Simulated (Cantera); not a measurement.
## Equilibrium for halide evaporation, hydrolysis and transport: FeCl2 + O2 + N2

Input: 1 mol FeCl2, 0.097 mol O2, a varied amount of N2, equilibrated at 13.0 mbar.

Method: chemical equilibrium by Gibbs-energy minimisation in Cantera with the NASA 1993 tables (ideal gas, pure condensed phases). Candidate condensed phases: Fe, FeCl2, FeCl3, FeO, Fe2O3, Fe3O4; 19 gas species. The numbers say what is thermodynamically allowed, not how fast it happens.

Stable condensed phases:

```
T in K \ n(N2) in mol
         9.7  16  25  41  67 110 170 280
   1375    A   A   A   A   A   A   A   A
   1325    B   A   A   A   A   A   A   A
   1275    B   B   B   B   B   A   A   A
   1225    B   B   B   B   B   B   B   B
   1175    B   B   B   B   B   B   B   B
   1125    B   B   B   B   B   B   B   B
   1075    B   B   B   B   B   B   B   B
   1025    B   B   B   B   B   B   B   B
    975    B   B   B   B   B   B   B   B
```

A: Fe3O4; B: Fe2O3.
